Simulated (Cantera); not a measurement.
A freely propagating, adiabatic, planar premixed flame of C2H4 : O2 : N2 = 1.3 : 4.55 : 17.1 (molar parts), equivalence ratio 0.86, unburnt at 525 K and 0.290 bar; mixture-averaged transport, grid criteria slope 0.08 and curve 0.16, no radiation.

Model: GRI-Mech 3.0 (53 species, 325 reactions), integrated in Cantera. GRI-Mech 3.0 was tuned for natural gas; its chemistry of ethylene as a main component is partial and can be far from experiment. Burning velocities carry a grid error of a few per cent, more on coarse grids.

x: mole fraction of selected species; z is measured from the peak of heat release.

```
z (mm)  T (K)  u (m/s)    x C2H4    x O2       x O      x H2  x CH3       x H
------  -----  -------  --------  ------  --------  --------  -----  --------
-2.47     525     2.12    0.0566   0.198     <1e-8  0.000174  <1e-8     <1e-8
-1.65     525     2.12    0.0566   0.198     <1e-8  0.000659    ___     <1e-8
-1.24     526     2.13    0.0566   0.198     <1e-8   0.00147    ___     <1e-8
-0.824    535     2.17    0.0563   0.197   6.09e-8   0.00364    ___   1.25e-7
-0.412    749     3.07    0.0491   0.180   1.20e-5   0.00970    ___  0.000124
-0.206   1150     4.80    0.0307   0.145  0.000209    0.0140    ___   0.00135
0        1551     6.59   0.00898   0.102   0.00151    0.0159    ___   0.00437
0.206    1753     7.49  0.000891  0.0744   0.00511    0.0132    ___   0.00794
0.412    1804     7.72   3.52e-5  0.0615   0.00887    0.0103    ___    0.0108
0.824    1836     7.82   3.18e-8  0.0524    0.0115   0.00919    ___    0.0138
1.65     1876     7.94     <1e-8  0.0472    0.0122   0.00984  <1e-8    0.0152
3.29     1928     8.13     <1e-8  0.0447    0.0114   0.00974  <1e-8    0.0138
6.59     1997     8.38     <1e-8  0.0430   0.00964   0.00879  <1e-8    0.0106
```

Q: Some entries are withheld; supply them.

A: 
- -1.65, x CH3: 4.45e-8
- -1.24, x CH3: 2.30e-7
- -0.824, x CH3: 1.97e-6
- -0.412, x CH3: 0.000206
- -0.206, x CH3: 0.000733
- 0, x CH3: 0.000810
- 0.206, x CH3: 0.000207
- 0.412, x CH3: 1.70e-5
- 0.824, x CH3: 7.36e-8
